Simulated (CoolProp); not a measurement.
The fluid at 238.92 K and 0.0339 MPa expands adiabatically to 0.00675 MPa with isentropic efficiency 1. The same conditions are run with several fluids, on thermodynamics alone (safety and materials aside).

Model: reference Helmholtz-energy equation of state of each fluid (R134a: Tillner-Roth 1994; R1234yf: Lemmon 2022; dry air: Lemmon 2000), in CoolProp. Blends and air are pseudo-pure fits.

| fluid | work (kJ/kg) | final temperature (K) | final phase | final density (kg/m³) |
|---|---|---|---|---|
| R134a | ? | ? | two-phase, vapour fraction 0.988 | ? |
| R1234yf | 25.7 | ? | gas | 0.459 |
| dry air | ? | 150.5 | gas | 0.156 |

Task: Some entries are withheld; supply them.

Result: 
- R134a, work (kJ/kg): 28.3
- R134a, final temperature (K): 200.9
- R134a, final density (kg/m³): 0.420
- R1234yf, final temperature (K): 202.8
- dry air, work (kJ/kg): 88.6
